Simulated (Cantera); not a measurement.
Cantera run:

```python
import numpy as np
import cantera as ct

gas_names = """
    C CCL CCLF3 CCL2 CCL2F2 CCL3 CCL3F CCL4 CF CF2 CF3 CF4 CH CHCL CHCLF2 CHCL2F CHCL3 CHF3 CH2 CH2CLF
    CH2CL2 CH2F2 CH3 CH3CL CH3F CH4 C2 C2CL2 C2CL4 C2CL6 C2F2 C2F4 C2H C2HCL C2HF C2H2,acetylene
    C2H2,vinylidene C2H3,vinyl C2H4 C2H5 C2H6 C3 C3H3,propargyl C3H4,allene C3H4,propyne C3H4,cyclo-
    C3H5,allyl C3H6,propylene C3H6,cyclo- C3H7,n-propyl C3H7,i-propyl C3H8 C4 C4H2 C4H4,1,3-cyclo-
    C4H6,butadiene C4H6,2-butyne C4H6,cyclo- C4H8,1-butene C4H8,cis2-buten C4H8,tr2-butene
    C4H8,isobutene C4H8,cyclo- C4H9,n-butyl C4H9,i-butyl C4H9,s-butyl C4H9,t-butyl C4H10,isobutane
    C4H10,n-butane C5 C5H6,1,3cyclo- C5H8,cyclo- C5H10,1-pentene C5H10,cyclo- C5H11,pentyl
    C5H11,t-pentyl C5H12,n-pentane C5H12,i-pentane CH3C(CH3)2CH3 C6H2 C6H5,phenyl C6H6 C6H10,cyclo-
    C6H12,1-hexene C6H12,cyclo- C6H13,n-hexyl C7H7,benzyl C7H8 C7H14,1-heptene C7H15,n-heptyl
    C7H16,n-heptane C8H8,styrene C8H10,ethylbenz C8H16,1-octene C8H17,n-octyl C8H18,isooctane
    C8H18,n-octane C9H19,n-nonyl C10H8,naphthale C10H21,n-decyl C12H9,o-bipheny C12H10,bipheny CL CLF
    CLF3 CL2 F F2 H HCL HF H2 H2F2 H3F3 H4F4 H5F5 H6F6 H7F7
""".split()
cond_names = """
    C(gr) C6H6(L) C7H8(L) C8H18(L),n-octa
""".split()


def load(file, names, dense=False):
    # The tables refer to 1 bar. Condensed volumes are neglected.
    table = {s.name: s for s in ct.Species.list_from_file(file)}
    out = []
    for n in names:
        d = dict(table[n].input_data)
        d["thermo"] = dict(d["thermo"], **{"reference-pressure": 1e5})
        if dense:
            d["equation-of-state"] = {"model": "constant-volume", "density": "1e6 g/cm^3"}
        out.append(ct.Species.from_dict(d))
    return out


gas = ct.Solution(thermo="ideal-gas", species=load("nasa_gas.yaml", gas_names))
cond = {s.name: ct.Solution(thermo="fixed-stoichiometry", species=[s], name=s.name)
        for s in load("nasa_condensed.yaml", cond_names, dense=True)}
atoms = {
    'CH3Cl': {'C': 1, 'H': 3, 'CL': 1},
    'F2': {'F': 2},
    'H2': {'H': 2},
}
top_T = {'C(gr)': 4500}  # K; cautious upper limits of use, not melting points


def equilibrate(T, P, feed):
    n = {}
    for name, mol in feed.items():
        for a, k in atoms[name].items():
            n[a] = n.get(a, 0.0) + k * mol
    gas.TPX = T, P, n
    mass = sum(n.values()) * gas.mean_molecular_weight
    gas.equilibrate("TP")
    valid = [c for c in cond.values() if c.min_temp <= T <= top_T.get(c.name, c.max_temp)]
    mix = ct.Mixture([(gas, mass / gas.mean_molecular_weight)] + [(c, 0.0) for c in valid])
    mix.T, mix.P = T, P
    mix.equilibrate("TP", solver="vcs", rtol=1e-11, max_steps=5000)
    return mix


results = []
feed = {'CH3Cl': 1, 'F2': 1.2, 'H2': 0.92}  # mol
P = 133.322  # Pa
for T in [1473, 1498, 1523, 1548, 1573, 1598, 1623, 1648, 1673]:
    mix = equilibrate(T, P, feed)
    results.append((T, P, feed, dict(zip(mix.species_names, mix.species_moles))))

top = {s: max(r[3][s] / sum(r[3][g] for g in gas_names) for r in results) for s in gas_names}
cols = sorted((s for s in top if top[s] > 1e-05), key=lambda s: -top[s])[:9]
seen = [c for c in cond_names if any(r[3].get(c, 0) > 1e-12 for r in results)]
print("log10 of partial pressures in bar; condensed amounts in mol")
print(f"{'T/K':>10s}" + "".join(f"{s[:9]:>10s}" for s in cols + seen))
for T, P, feed, n in results:
    ng = sum(n[g] for g in gas_names)
    print(f"{T:10.4g}" + "".join(f"{np.log10(max(n[s] / ng * P / 1e5, 1e-99)):10.3f}" for s in cols)
          + "".join(f"{n.get(c, 0):10.4g}" for c in seen))
```

It prints:

```
log10 of partial pressures in bar; condensed amounts in mol
       T/K        HF       HCL        H2        CL         H     C(gr)
      1473    -3.110    -3.490    -3.633    -6.663    -6.714         1
      1498    -3.110    -3.490    -3.633    -6.532    -6.581         1
      1523    -3.110    -3.491    -3.633    -6.406    -6.453         1
      1548    -3.110    -3.491    -3.633    -6.284    -6.328         1
      1573    -3.110    -3.491    -3.633    -6.165    -6.207         1
      1598    -3.110    -3.491    -3.633    -6.051    -6.090         1
      1623    -3.110    -3.492    -3.633    -5.939    -5.977    0.9999
      1648    -3.110    -3.492    -3.633    -5.832    -5.867    0.9999
      1673    -3.110    -3.493    -3.633    -5.727    -5.760    0.9999
```

Method: chemical equilibrium by Gibbs-energy minimisation in Cantera with the NASA 1993 tables (ideal gas, pure condensed phases).
